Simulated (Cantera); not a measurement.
A Cantera script and its output.

```python
import numpy as np
import cantera as ct

gas = ct.Solution("gri30.yaml")
gas.TPX = 1200, 33000, {'C3H8': 1, 'O2': 6.49, 'N2': 24.4}
reactor = ct.IdealGasConstPressureReactor(gas, energy="on", clone=False)
net = ct.ReactorNet([reactor])
net.rtol, net.atol = 1e-08, 1e-16
show = ['C3H8', 'O2', 'H2O2', 'C2H4', 'OH', 'CH2O']
times = np.geomspace(7e-06, 0.1, 16)

steps = ct.SolutionArray(gas, extra=["t"])
rows = []
print(f"{'t/s':>10s}{'T/K':>9s}{'P/Pa':>11s}" + "".join(f"{s:>11s}" for s in show))
for t in times:
    while net.time < t:
        t_next = net.step()
        steps.append(gas.state, t=t_next)
    rows.append([np.interp(t, steps.t, y) for y in (steps.T, steps.P, *steps(*show).X.T)])
    print(f"{t:10.3e}{rows[-1][0]:9.1f}{rows[-1][1]:11.4g}" + "".join(f"{x:11.3e}" for x in rows[-1][2:]))
rate = np.gradient(steps.T, steps.t)
print("integrator steps:", len(steps.t))
if steps.T.max() > steps.T[0] + 200:
    print(f"time of steepest temperature rise: {steps.t[rate.argmax()]:.4e} s")
gas.TPX = 1200, 33000, {'C3H8': 1, 'O2': 6.49, 'N2': 24.4}
gas.equilibrate("HP")
print(f"equilibrium (HP): T = {gas.T:.1f} K  " + "  ".join(f"{s} {gas[s].X[0]:.3e}" for s in show))
```

Result:

```
       t/s      T/K       P/Pa       C3H8         O2       H2O2       C2H4         OH       CH2O
 7.000e-06   1200.0    3.3e+04  3.136e-02  2.035e-01  3.022e-10  3.813e-07  6.012e-09  1.168e-09
 1.325e-05   1200.0    3.3e+04  3.136e-02  2.035e-01  1.697e-09  1.149e-06  1.170e-08  4.796e-09
 2.507e-05   1200.0    3.3e+04  3.135e-02  2.035e-01  8.610e-09  3.003e-06  1.660e-08  2.191e-08
 4.743e-05   1199.9    3.3e+04  3.135e-02  2.035e-01  3.896e-08  6.926e-06  2.340e-08  1.120e-07
 8.976e-05   1199.9    3.3e+04  3.134e-02  2.035e-01  1.595e-07  1.524e-05  4.363e-08  6.219e-07
 1.698e-04   1199.8    3.3e+04  3.132e-02  2.035e-01  5.893e-07  3.553e-05  1.068e-07  3.587e-06
 3.214e-04   1199.6    3.3e+04  3.126e-02  2.034e-01  1.739e-06  9.597e-05  2.500e-07  1.910e-05
 6.082e-04   1199.5    3.3e+04  3.109e-02  2.034e-01  3.052e-06  2.625e-04  3.286e-07  6.983e-05
 1.151e-03   1199.6    3.3e+04  3.074e-02  2.032e-01  3.507e-06  6.031e-04  3.400e-07  1.694e-04
 2.178e-03   1199.9    3.3e+04  3.004e-02  2.028e-01  4.194e-06  1.286e-03  3.929e-07  3.639e-04
 4.121e-03   1201.3    3.3e+04  2.851e-02  2.018e-01  6.369e-06  2.772e-03  5.452e-07  7.756e-04
 7.799e-03   1209.9    3.3e+04  2.385e-02  1.981e-01  1.956e-05  7.206e-03  1.706e-06  1.956e-03
 1.476e-02   2477.8    3.3e+04  2.493e-50  5.055e-02  8.785e-08  2.362e-27  1.355e-02  1.209e-11
 2.793e-02   2484.1    3.3e+04  2.452e-50  4.862e-02  9.185e-08  2.245e-27  1.305e-02  1.171e-11
 5.285e-02   2480.1    3.3e+04  2.468e-50  4.703e-02  8.979e-08  2.225e-27  1.278e-02  1.163e-11
 1.000e-01   2478.3    3.3e+04  2.475e-50  4.634e-02  8.889e-08  2.216e-27  1.266e-02  1.159e-11
integrator steps: 2041
time of steepest temperature rise: 9.9149e-03 s
equilibrium (HP): T = 2478.1 K  C3H8 4.770e-50  O2 4.625e-02  H2O2 8.878e-08  C2H4 2.601e-27  OH 1.265e-02  CH2O 1.159e-11
```

Computed with Cantera and GRI-Mech 3.0 (53 species, 325 reactions). GRI-Mech 3.0 was tuned for natural gas; its chemistry of propane as a main component is partial and can be far from experiment.
